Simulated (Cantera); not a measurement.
Cantera with NASA thermochemical tables; ideal gases at 1 bar, condensed phases pure. Values are per mole of reaction as written; species without (g) are pure solids or liquids, kept so even where they would boil at 1 bar. VO: taken at fixed stoichiometry.

2 H2O(g) + VO2(g) ⇌ V + 4 OH(g), with ΔH° = 873.7 kJ and ΔS° = 121.2 J/K at 300 K.

**Question.** How far is the shortcut ΔG° ≈ ΔH°(300 K) − T·ΔS°(300 K) from the full temperature-dependent value at 1100, 1125, 1150, 1175, 1200, 1225, 1250, 1275, 1300 K?

**Answer.** 
| T (K) | shortcut (kJ) | full (kJ) | difference (kJ) | difference in log10 K |
|---|---|---|---|---|
| 1100 | 740.4 | 724.7 | 15.7 | -0.75 |
| 1125 | 737.4 | 720.9 | 16.5 | -0.76 |
| 1150 | 734.4 | 717.2 | 17.2 | -0.78 |
| 1175 | 731.4 | 713.4 | 18.0 | -0.80 |
| 1200 | 728.3 | 709.6 | 18.7 | -0.81 |
| 1225 | 725.3 | 705.8 | 19.5 | -0.83 |
| 1250 | 722.3 | 702.0 | 20.2 | -0.85 |
| 1275 | 719.2 | 698.2 | 21.0 | -0.86 |
| 1300 | 716.2 | 694.4 | 21.8 | -0.88 |
The shortcut ignores the heat-capacity change of the reaction.
